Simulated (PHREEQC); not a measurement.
PHREEQC input (ion-association model, wateq4f.dat):

```
SOLUTION_SPECIES
  PO4-3 + 3H+ = H3PO4  # constants of phreeqc.dat
    -log_k 21.721
    -delta_h -10.1 kJ
SOLUTION 1
  temp 56
  units mol/kgw
  pH 7 charge
  Se(6) 0.0046
  P 0.11
  Cl 0.0054
  Ca 0.0027
END
```

Output (species under 1e-08 mol/kgw left out):

```
Initial solution 1.

-----------------------------Solution composition------------------------------

	Elements           Molality       Moles

	Ca                2.700e-03   2.700e-03
	Cl                5.400e-03   5.400e-03
	P                 1.100e-01   1.100e-01
	Se(6)             4.600e-03   4.600e-03

----------------------------Description of solution----------------------------

                                       pH  =   1.612      Charge balance
                                       pe  =   4.000
                        Activity of water  =   0.997
                 Ionic strength (mol/kgw)  =   3.679e-02
                       Mass of water (kg)  =   1.000e+00
                 Total alkalinity (eq/kg)  =  -1.192e-01
                       Temperature (°C)  =  56.00
                  Electrical balance (eq)  =  -3.903e-18
 Percent error, 100*(Cat-|An|)/(Cat+|An|)  =  -0.00
                               Iterations  =  12
                                  Total H  = 1.113516e+02
                                  Total O  = 5.596462e+01

----------------------------Distribution of species----------------------------

                                               Log       Log       Log    mole V
   Species          Molality    Activity  Molality  Activity     Gamma  cm³/mol

   H+              2.845e-02   2.445e-02    -1.546    -1.612    -0.066      0.00
   H2O             5.551e+01   9.974e-01     1.744    -0.001     0.000     18.29
Ca            2.700e-03
   Ca+2            1.855e-03   9.119e-04    -2.732    -3.040    -0.309     (0)
   CaH2PO4+        8.446e-04   7.071e-04    -3.073    -3.151    -0.077     (0)
   CaHPO4          4.395e-08   4.433e-08    -7.357    -7.353     0.004     (0)
Cl            5.400e-03
   Cl-             5.400e-03   4.448e-03    -2.268    -2.352    -0.084     (0)
P             1.100e-01
   H3PO4           8.807e-02   8.882e-02    -1.055    -1.051     0.004     (0)
   H2PO4-          2.109e-02   1.765e-02    -1.676    -1.753    -0.077     (0)
   CaH2PO4+        8.446e-04   7.071e-04    -3.073    -3.151    -0.077     (0)
   HPO4-2          1.083e-07   5.247e-08    -6.965    -7.280    -0.315     (0)
   CaHPO4          4.395e-08   4.433e-08    -7.357    -7.353     0.004     (0)
Se(6)         4.600e-03
   HSeO4-          2.677e-03   2.221e-03    -2.572    -2.653    -0.081     (0)
   SeO4-2          1.923e-03   9.107e-04    -2.716    -3.041    -0.325     (0)

------------------------------Saturation indices-------------------------------

  Phase               SI** log IAP   log K(329 K,   1 atm)

  H2(g)           -11.22    -14.49   -3.27  H2
  H2O(g)           -0.78     -0.00    0.78  H2O
  Hydroxyapatite  -24.68    -30.59   -5.92  Ca5(PO4)3OH
  O2(g)           -51.28    -54.33   -3.05  O2
  Portlandite     -20.48      0.18   20.66  Ca(OH)2

**For a gas, SI = log10(fugacity). Fugacity = pressure * phi / 1 atm.
  For ideal gases, phi = 1.
```

No solid was allowed to form. H3PO4, which wateq4f.dat lacks, is added to it with the constant of phreeqc.dat. Away from 25 °C the constants follow the database's enthalpies or fits; those with neither stay at their 25 °C values. Rows of some solids may be left out of the saturation table. The pe isn't typed and stays at its default of 4, so the indices of metals, sulfur and redox gases mean little. Solids whose constants lack an enthalpy keep their 25 °C log K in the table.
